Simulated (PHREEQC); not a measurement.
PHREEQC input (ion-association model, wateq4f.dat):

```
SOLUTION 1
  temp 25
  units mol/kgw
  pH 7 charge
  K 0.285
  N(5) 0.095
  C(4) 0.0034
END
```

Output (species under 1e-10 mol/kgw left out):

```
Initial solution 1.

-----------------------------Solution composition------------------------------

	Elements           Molality       Moles

	C(4)              3.400e-03   3.400e-03
	K                 2.850e-01   2.850e-01
	N(5)              9.500e-02   9.500e-02

----------------------------Description of solution----------------------------

                                       pH  =  13.097      Charge balance
                                       pe  =   4.000
                        Activity of water  =   0.990
                 Ionic strength (mol/kgw)  =   2.884e-01
                       Mass of water (kg)  =   1.000e+00
                 Total alkalinity (eq/kg)  =   1.900e-01
                       Total CO2 (mol/kg)  =   3.400e-03
                       Temperature (°C)  =  25.00
                  Electrical balance (eq)  =  -2.254e-14
 Percent error, 100*(Cat-|An|)/(Cat+|An|)  =  -0.00
                               Iterations  =  10
                                  Total H  = 1.111956e+02
                                  Total O  = 5.598462e+01

----------------------------Distribution of species----------------------------

                                               Log       Log       Log    mole V
   Species          Molality    Activity  Molality  Activity     Gamma  cm³/mol

   OH-             1.832e-01   1.240e-01    -0.737    -0.906    -0.169     (0)
   H2O             5.551e+01   9.904e-01     1.744    -0.004     0.000     18.07
C(4)          3.400e-03
   CO3-2           3.398e-03   9.335e-04    -2.469    -3.030    -0.561     (0)
   HCO3-           2.197e-06   1.591e-06    -5.658    -5.798    -0.140     (0)
K             2.850e-01
   K+              2.850e-01   1.949e-01    -0.545    -0.710    -0.165     (0)
N(5)          9.500e-02
   NO3-            9.500e-02   6.289e-02    -1.022    -1.201    -0.179     (0)

------------------------------Saturation indices-------------------------------

  Phase               SI** log IAP   log K(298 K,   1 atm)

  CO2(g)          -11.07    -12.54   -1.47  CO2
  H2(g)           -34.19    -37.34   -3.15  H2
  H2O(g)           -1.51     -0.00    1.51  H2O
  O2(g)           -14.81    -17.70   -2.89  O2

**For a gas, SI = log10(fugacity). Fugacity = pressure * phi / 1 atm.
  For ideal gases, phi = 1.
```

No solid was allowed to form. Rows of some solids may be left out of the saturation table. The pe isn't typed and stays at its default of 4, so the indices of metals, sulfur and redox gases mean little.
